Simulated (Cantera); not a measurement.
## Reactions in the system Cl-Cs-H-N

Cantera with NASA thermochemical tables; ideal gases at 1 bar, condensed phases pure. Values are per mole of reaction as written; species without (g) are pure solids or liquids, kept so even where they would boil at 1 bar.

H2(g) + 2 CsCl → 2 HCl(g) + 2 Cs(g)

```csv
T (K),ΔH° (kJ),ΔS° (J/K),ΔG° (kJ),log10 K
498,846.4,372.4,660.9,-69.32
548,844.2,368.2,642.4,-61.23
598,841.9,364.2,624.1,-54.51
648,839.5,360.4,606.0,-48.85
698,837.0,356.7,588.1,-44.01
```

4 HCl(g) + N(g) + 3 Cs → 3 CsCl + NH4Cl

```tsv
T (K)	ΔH° (kJ)	ΔS° (J/K)	ΔG° (kJ)	log10 K
498	-1743.3	-756.6	-1366.5	143.33
548	-1741.6	-753.3	-1328.8	126.65
598	-1739.3	-749.4	-1291.2	112.78
648	-1736.6	-745.1	-1253.8	101.07
698	-1733.5	-740.4	-1216.7	91.05
```
